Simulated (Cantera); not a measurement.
Input: 1 mol Cu, a varied amount of NH₃, 35 mol CO, held at 998 K and 10.0 bar.

Points: n(NH3) (mol) = 0.39, 0.56, 0.79, 1.1, 1.6, 2.2, 3.1, 4.5, 6.3, 8.9, 13, 18.

Cantera's Mixture.equilibrate('TP', solver="vcs", rtol=1e-11, max_steps=5000) on the NASA tables stopped like this:

```
(cr) 1
T = 998 K  P = 1e+06 Pa  n(NH3) = 6.3 mol  gas = 31.35 mol
   x: CO2 3.664e-01  CO 2.490e-01  H2O 1.346e-01  H2 1.324e-01  N2 1.004e-01  CH4 1.711e-02  NH3 9.009e-05
   condensed (mol): C(gr) 15.17  Cu(cr) 1
T = 998 K  P = 1e+06 Pa  n(NH3) = 8.9 mol  gas = 35.61 mol
   x: CO2 3.016e-01  CO 2.259e-01  H2 1.667e-01  H2O 1.537e-01  N2 1.249e-01  CH4 2.710e-02  NH3 1.419e-04
   condensed (mol): C(gr) 15.25  Cu(cr) 1
T = 998 K  P = 1e+06 Pa  n(NH3) = 13 mol  gas = 42.33 mol
   x: CO2 2.307e-01  H2 2.080e-01  CO 1.976e-01  H2O 1.678e-01  N2 1.534e-01  CH4 4.222e-02  NH3 2.193e-04
   condensed (mol): C(gr) 15.08  Cu(cr) 1
ERROR: FAILURE its = 5001!

*******************************************************************************
CanteraError thrown by MultiPhase::equilibrate:
VCS solver failed. Return code: -1
*******************************************************************************
```

### Question
What got this run through?

### Answer
One answer among several that fit: The failure is numerical, not chemical. The same input converged with solver="gibbs", rtol=1e-10, max_steps=50000, and the result passed a check of the equilibrium conditions:
```
T = 998 K  P = 1e+06 Pa  n(NH3) = 0.39 mol  gas = 21.66 mol
   x: CO2 6.361e-01  CO 3.280e-01  H2O 1.531e-02  H2 1.143e-02  N2 9.000e-03  CH4 1.275e-04
   condensed (mol): C(gr) 14.11  Cu(cr) 1
T = 998 K  P = 1e+06 Pa  n(NH3) = 0.56 mol  gas = 21.94 mol
   x: CO2 6.242e-01  CO 3.250e-01  H2O 2.154e-02  H2 1.623e-02  N2 1.276e-02  CH4 2.569e-04
   condensed (mol): C(gr) 14.17  Cu(cr) 1
T = 998 K  P = 1e+06 Pa  n(NH3) = 0.79 mol  gas = 22.32 mol
   x: CO2 6.088e-01  CO 3.209e-01  H2O 2.955e-02  H2 2.255e-02  N2 1.770e-02  CH4 4.959e-04
   condensed (mol): C(gr) 14.24  Cu(cr) 1
T = 998 K  P = 1e+06 Pa  n(NH3) = 1.1 mol  gas = 22.83 mol
   x: CO2 5.889e-01  CO 3.156e-01  H2O 3.966e-02  H2 3.077e-02  N2 2.409e-02  CH4 9.234e-04
   condensed (mol): C(gr) 14.33  Cu(cr) 1
T = 998 K  P = 1e+06 Pa  n(NH3) = 1.6 mol  gas = 23.65 mol
   x: CO2 5.590e-01  CO 3.075e-01  H2O 5.445e-02  H2 4.335e-02  N2 3.382e-02  CH4 1.834e-03
   condensed (mol): C(gr) 14.46  Cu(cr) 1
T = 998 K  P = 1e+06 Pa  n(NH3) = 2.2 mol  gas = 24.63 mol
   x: CO2 5.262e-01  CO 2.984e-01  H2O 7.003e-02  H2 5.747e-02  N2 4.465e-02  CH4 3.222e-03  NH3 1.717e-05
   condensed (mol): C(gr) 14.61  Cu(cr) 1
T = 998 K  P = 1e+06 Pa  n(NH3) = 3.1 mol  gas = 26.11 mol
   x: CO2 4.826e-01  CO 2.857e-01  H2O 8.968e-02  H2 7.686e-02  N2 5.935e-02  CH4 5.762e-03  NH3 3.062e-05
   condensed (mol): C(gr) 14.79  Cu(cr) 1
T = 998 K  P = 1e+06 Pa  n(NH3) = 4.5 mol  gas = 28.4 mol
   x: CO2 4.254e-01  CO 2.683e-01  H2O 1.133e-01  H2 1.034e-01  N2 7.919e-02  CH4 1.043e-02  NH3 5.521e-05
   condensed (mol): C(gr) 15  Cu(cr) 1
T = 998 K  P = 1e+06 Pa  n(NH3) = 6.3 mol  gas = 31.35 mol
   x: CO2 3.664e-01  CO 2.490e-01  H2O 1.346e-01  H2 1.324e-01  N2 1.004e-01  CH4 1.711e-02  NH3 9.009e-05
   condensed (mol): C(gr) 15.17  Cu(cr) 1
T = 998 K  P = 1e+06 Pa  n(NH3) = 8.9 mol  gas = 35.61 mol
   x: CO2 3.016e-01  CO 2.259e-01  H2 1.667e-01  H2O 1.537e-01  N2 1.249e-01  CH4 2.710e-02  NH3 1.419e-04
   condensed (mol): C(gr) 15.25  Cu(cr) 1
T = 998 K  P = 1e+06 Pa  n(NH3) = 13 mol  gas = 42.33 mol
   x: CO2 2.307e-01  H2 2.080e-01  CO 1.976e-01  H2O 1.678e-01  N2 1.534e-01  CH4 4.222e-02  NH3 2.193e-04
   condensed (mol): C(gr) 15.08  Cu(cr) 1
T = 998 K  P = 1e+06 Pa  n(NH3) = 18 mol  gas = 50.53 mol
   x: H2 2.450e-01  N2 1.780e-01  CO2 1.745e-01  H2O 1.719e-01  CO 1.718e-01  CH4 5.854e-02  NH3 3.017e-04
   condensed (mol): C(gr) 14.54  Cu(cr) 1
```

The gas is ideal and each condensed phase is pure.
